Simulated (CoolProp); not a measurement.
A simple Rankine cycle with isopentane: condensing at 312.15 K, boiler at 0.82 MPa, turbine inlet 394.1 K, turbine efficiency 0.7, pump efficiency 0.7, no recuperator. Each further row changes one setting.

Model: reference Helmholtz-energy equation of state, Lemmon 2006, in CoolProp. It is a short technical equation, of lower accuracy than the large ones.

```json
[
 {"case": "as stated", "thermal efficiency (%)": "9.7", "net work (kJ/kg)": "45.6", "heat in (kJ/kg)": "472", "turbine exit temperature (K)": "361.0", "volume ratio over the turbine": "5.89"},
 {"case": "turbine inlet 414.1 K", "thermal efficiency (%)": "9.5", "net work (kJ/kg)": "49.0", "heat in (kJ/kg)": "518", "turbine exit temperature (K)": "382.1", "volume ratio over the turbine": "5.77"},
 {"case": "condensing temperature 304.15 K", "thermal efficiency (%)": "10.7", "net work (kJ/kg)": "52.6", "heat in (kJ/kg)": "490", "turbine exit temperature (K)": "356.8", "volume ratio over the turbine": "7.62"},
 {"case": "boiler pressure 0.574 MPa", "thermal efficiency (%)": "7.9", "net work (kJ/kg)": "37.8", "heat in (kJ/kg)": "481", "turbine exit temperature (K)": "369.3", "volume ratio over the turbine": "3.97"},
 {"case": "turbine efficiency 0.6", "thermal efficiency (%)": "8.2", "net work (kJ/kg)": "38.8", "heat in (kJ/kg)": "472", "turbine exit temperature (K)": "364.4", "volume ratio over the turbine": "5.95"}
]
```
